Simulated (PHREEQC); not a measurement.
PHREEQC input (ion-association model, wateq4f.dat):

```
SOLUTION_SPECIES
  PO4-3 + 3H+ = H3PO4  # constants of phreeqc.dat
    -log_k 21.721
    -delta_h -10.1 kJ
SOLUTION 1
  temp 25
  units mol/kgw
  pH 7 charge
  P 0.053
  C(4) 0.15
  Na 0.3
  Cl 0.13
  K 0.13
END
```

Output (species under 1e-10 mol/kgw left out):

```
Initial solution 1.

-----------------------------Solution composition------------------------------

	Elements           Molality       Moles

	C(4)              1.500e-01   1.500e-01
	Cl                1.300e-01   1.300e-01
	K                 1.300e-01   1.300e-01
	Na                3.000e-01   3.000e-01
	P                 5.300e-02   5.300e-02

----------------------------Description of solution----------------------------

                                       pH  =   9.166      Charge balance
                                       pe  =   4.000
                        Activity of water  =   0.988
                 Ionic strength (mol/kgw)  =   4.578e-01
                       Mass of water (kg)  =   1.000e+00
                 Total alkalinity (eq/kg)  =   2.470e-01
                       Total CO2 (mol/kg)  =   1.500e-01
                       Temperature (°C)  =  25.00
                  Electrical balance (eq)  =   4.045e-14
 Percent error, 100*(Cat-|An|)/(Cat+|An|)  =   0.00
                               Iterations  =   9
                                  Total H  = 1.111713e+02
                                  Total O  = 5.616814e+01

----------------------------Distribution of species----------------------------

                                               Log       Log       Log    mole V
   Species          Molality    Activity  Molality  Activity     Gamma  cm³/mol

   OH-             2.266e-05   1.449e-05    -4.645    -4.839    -0.194     (0)
   H+              8.891e-10   6.823e-10    -9.051    -9.166    -0.115      0.00
   H2O             5.551e+01   9.877e-01     1.744    -0.005     0.000     18.07
C(4)          1.500e-01
   HCO3-           9.929e-02   6.919e-02    -1.003    -1.160    -0.157     (0)
   NaCO3-          2.387e-02   1.663e-02    -1.622    -1.779    -0.157     (0)
   CO3-2           2.017e-02   4.756e-03    -1.695    -2.323    -0.627     (0)
   NaHCO3          6.577e-03   7.308e-03    -2.182    -2.136     0.046     (0)
   CO2             9.671e-05   1.075e-04    -4.015    -3.969     0.046     (0)
Cl            1.300e-01
   Cl-             1.300e-01   8.447e-02    -0.886    -1.073    -0.187     (0)
K             1.300e-01
   K+              1.277e-01   8.296e-02    -0.894    -1.081    -0.187     (0)
   KHPO4-          2.322e-03   1.618e-03    -2.634    -2.791    -0.157     (0)
Na            3.000e-01
   Na+             2.643e-01   1.878e-01    -0.578    -0.726    -0.148     (0)
   NaCO3-          2.387e-02   1.663e-02    -1.622    -1.779    -0.157     (0)
   NaHCO3          6.577e-03   7.308e-03    -2.182    -2.136     0.046     (0)
   NaHPO4-         5.256e-03   3.663e-03    -2.279    -2.436    -0.157     (0)
P             5.300e-02
   HPO4-2          4.507e-02   1.000e-02    -1.346    -2.000    -0.654     (0)
   NaHPO4-         5.256e-03   3.663e-03    -2.279    -2.436    -0.157     (0)
   KHPO4-          2.322e-03   1.618e-03    -2.634    -2.791    -0.157     (0)
   PO4-3           1.955e-04   6.609e-06    -3.709    -5.180    -1.471     (0)
   H2PO4-          1.577e-04   1.099e-04    -3.802    -3.959    -0.157     (0)

------------------------------Saturation indices-------------------------------

  Phase               SI** log IAP   log K(298 K,   1 atm)

  CO2(g)           -2.50     -3.97   -1.47  CO2
  H2(g)           -26.33    -29.48   -3.15  H2
  H2O(g)           -1.52     -0.01    1.51  H2O
  Halite           -3.38     -1.80    1.58  NaCl
  Nahcolite        -1.34     -1.89   -0.55  NaHCO3
  Natron           -2.52     -3.83   -1.31  Na2CO3:10H2O
  O2(g)           -30.53    -33.43   -2.89  O2
  Thermonatrite    -3.91     -3.78    0.12  Na2CO3:H2O
  Trona            -4.88     -5.67   -0.80  NaHCO3:Na2CO3:2H2O

**For a gas, SI = log10(fugacity). Fugacity = pressure * phi / 1 atm.
  For ideal gases, phi = 1.
```

Precipitation was switched off in this run. H3PO4, which wateq4f.dat lacks, is added to it with the constant of phreeqc.dat. Rows of some solids may be left out of the saturation table. The pe isn't typed and stays at its default of 4, so the indices of metals, sulfur and redox gases mean little.
